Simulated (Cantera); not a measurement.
Source: NASA polynomial tables (part measured, part estimated), evaluated in Cantera. Values are per mole of reaction as written; species without (g) are pure solids or liquids, kept so even where they would boil at 1 bar.

CrN = Cr + N(g)

```tsv
T (K)	ΔH° (kJ)	ΔS° (J/K)	ΔG° (kJ)	log10 K
598	589.1	137.4	506.9	-44.28
673	?	?	?	?
748	?	?	?	?
823	588.7	136.9	476.1	-30.21
898	?	?	?	?
973	588.5	136.7	455.5	-24.45
```

### Question
What belongs in the gaps?

### Answer

- 673, ΔH° (kJ): 588.9
- 673, ΔS° (J/K): 137.2
- 673, ΔG° (kJ): 496.6
- 673, log10 K: -38.54
- 748, ΔH° (kJ): 588.8
- 748, ΔS° (J/K): 137.0
- 748, ΔG° (kJ): 486.3
- 748, log10 K: -33.96
- 898, ΔH° (kJ): 588.6
- 898, ΔS° (J/K): 136.8
- 898, ΔG° (kJ): 465.8
- 898, log10 K: -27.09
